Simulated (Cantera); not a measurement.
Input: 1 mol SiC, 0.015 mol CO2, a varied amount of N2, at 0.100 bar.

These are equilibrium values from Cantera (NASA tables, ideal gas, pure condensed phases), not measurements of a reactor. Candidate condensed phases: C, Si, SiC, SiO2, Si2N2O, Si3N4; 34 gas species. N2 is the only nitrogen source here; it is nearly inert below about 1500 K, so the nitride shown seldom forms there in practice. Mutual solubility and eutectic melting of coexisting phases are not modelled. Rates play no part.

Stable condensed phases, one row left out:

```
T in K \ n(N2) in mol
          41  55  74 100 130 180 240 330 440
   2273    A   A   A   A   A   A   A   A   A
   2173    B   B   A   A   A   A   A   A   A
   1973    B   B   B   B   B   B   B   B   B
   1873    B   B   B   B   B   B   B   B   B
   1773    C   C   C   C   C   C   C   C   C
   1673    C   C   C   C   C   C   C   C   C
   1573    C   C   C   C   C   C   C   C   C
   1473    D   D   D   D   E   E   E   E   E
   1373    D   D   D   D   D   D   D   D   D
   1273    D   D   D   D   D   D   D   D   D
   1173    D   D   D   D   D   D   D   D   D
   1073    D   D   D   D   D   D   D   D   D
    973    D   D   D   D   D   D   D   D   D
```

A: C + SiC; B: SiC; C: SiC + Si3N4; D: C + Si2N2O + Si3N4; E: C + Si3N4.

### Question
Give the row for 2073 K.

### Answer
41: SiC; 55: SiC; 74: SiC; 100: SiC; 130: SiC; 180: SiC; 240: C + SiC; 330: C + SiC; 440: C + SiC.
